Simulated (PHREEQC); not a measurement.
**Metal-bearing waste water (model solution)**

Dissolve 0.13 mol CdCl2, 0.00057 mol NiCl2 and 0.00055 mol NaF per kg of water at 20 °C. Closed to the air; pH follows from the charge balance.

Computed with PHREEQC (ion-association model, wateq4f.dat).

Question: Give the saturation index SI = log(IAP/K) of Halite (NaCl), Ni(OH)2 (Ni(OH)2), Cd(OH)2 (Cd(OH)2), CdOHCl (CdOHCl), before anything precipitates. Which could form?

Answer: Halite -5.98; Ni(OH)2 -3.33; Cd(OH)2 -4.92; CdOHCl -1.35. All of them are undersaturated. (pH 5.43.)
